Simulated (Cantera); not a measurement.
An adiabatic, constant-volume homogeneous reactor starts with 11.7 % C₂H₄, 18.5 % O₂, 69.7 % N₂, equivalence ratio 1.9, at 1498 K and 1.00 bar.

Detailed kinetics in Cantera: GRI-Mech 3.0 (53 species, 325 reactions). GRI-Mech 3.0 was tuned for natural gas; its chemistry of ethylene as a main component is partial and can be far from experiment. Above 3000 K some thermodynamic fits are extrapolated.

Problem. Predict: time of steepest temperature rise; temperature at 0.100 s; equilibrium temperature; x(O₂) at 0.100 s; x(N₂O) at 0.100 s; x(CH₂O) at 0.100 s; x(HCO) at 0.100 s.

Solution. 
```json
{
  "time_of_steepest_temperature_rise": "28.6 µs",
  "temperature at 0.100 s": "3027 K",
  "equilibrium_temperature": "3027 K",
  "x(O₂) at 0.100 s": "0.000685 (gas-phase equilibrium 0.000685)",
  "x(N₂O) at 0.100 s": "1.84e-7 (gas-phase equilibrium 1.84e-7)",
  "x(CH₂O) at 0.100 s": "1.65e-8 (gas-phase equilibrium 1.65e-8)",
  "x(HCO) at 0.100 s": "1.09e-6 (gas-phase equilibrium 1.09e-6)"
}
```
